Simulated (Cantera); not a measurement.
Cantera run, input and output.

```python
import numpy as np
import cantera as ct

gas = ct.Solution("gri30.yaml")
gas.TPX = 350, 370000, {'C2H6': 1, 'O2': 3.5, 'N2': 13.2}
flame = ct.FreeFlame(gas, width=0.016)
flame.set_refine_criteria(ratio=3, slope=0.08, curve=0.16)
flame.transport_model = "mixture-averaged"
flame.solve(loglevel=0, auto=True)
z, T = flame.grid, flame.T
thick = (T[-1] - T[0]) / np.gradient(T, z).max()
show = ['C2H6', 'O2', 'H2', 'HO2', 'H2O2', 'CH2']
print(f"laminar burning velocity  {flame.velocity[0] * 100:.3f} cm/s")
print(f"burnt temperature         {T[-1]:.1f} K")
print(f"thermal thickness         {thick * 1e3:.4f} mm")
print(f"grid points               {len(z)}")
z0 = z[flame.heat_release_rate.argmax()]
print(f"{'z/mm':>9s}{'T/K':>9s}{'u/(m/s)':>9s}" + "".join(f"{s:>11s}" for s in show))
rows = []
for k in (-3, -2, -1.5, -1, -0.5, -0.25, 0, 0.25, 0.5, 1, 2, 4, 8):
    zz = z0 + k * thick
    rows.append([k * thick, np.interp(zz, z, T), np.interp(zz, z, flame.velocity),
                 *(np.interp(zz, z, flame.X[gas.species_index(s)]) for s in show)])
    print(f"{rows[-1][0] * 1e3:9.3f}{rows[-1][1]:9.1f}{rows[-1][2]:9.3f}" + "".join(f"{x:11.3e}" for x in rows[-1][3:]))
```

Result:

```
laminar burning velocity  38.684 cm/s
burnt temperature         2322.3 K
thermal thickness         0.1289 mm
grid points               141
     z/mm      T/K  u/(m/s)       C2H6         O2         H2        HO2       H2O2        CH2
   -0.387    350.3    0.387  5.646e-02  1.976e-01  7.405e-04  6.732e-08  1.383e-07  4.113e-24
   -0.258    352.6    0.391  5.637e-02  1.971e-01  2.083e-03  6.836e-07  1.383e-06  4.831e-21
   -0.193    360.9    0.401  5.619e-02  1.962e-01  3.737e-03  3.100e-06  5.909e-06  1.918e-19
   -0.129    430.0    0.481  5.482e-02  1.899e-01  7.176e-03  3.215e-05  4.389e-05  2.764e-16
   -0.064    872.7    0.998  3.969e-02  1.491e-01  1.248e-02  4.195e-04  2.119e-04  1.792e-09
   -0.032   1325.2    1.544  1.745e-02  1.038e-01  1.502e-02  4.422e-04  1.351e-04  1.467e-06
    0.000   1756.0    2.074  9.262e-04  5.520e-02  1.477e-02  1.577e-04  2.834e-06  3.991e-05
    0.032   1937.6    2.281  1.057e-06  2.978e-02  1.083e-02  2.803e-05  7.605e-07  1.111e-05
    0.064   2009.1    2.352  2.722e-10  2.130e-02  9.125e-03  1.533e-05  6.008e-07  4.424e-07
    0.129   2092.3    2.433  2.689e-15  1.585e-02  8.223e-03  9.363e-06  4.417e-07  8.167e-10
    0.258   2175.4    2.518  1.666e-21  1.198e-02  6.776e-03  5.224e-06  3.027e-07  5.227e-14
    0.516   2242.7    2.585 -9.035e-28  8.814e-03  5.147e-03  2.750e-06  2.038e-07  2.949e-16
    1.031   2286.9    2.628 -5.649e-28  6.548e-03  3.960e-03  1.572e-06  1.439e-07  1.074e-16
```

Detailed kinetics in Cantera: GRI-Mech 3.0 (53 species, 325 reactions). Burning velocities carry a grid error of a few per cent, more on coarse grids.
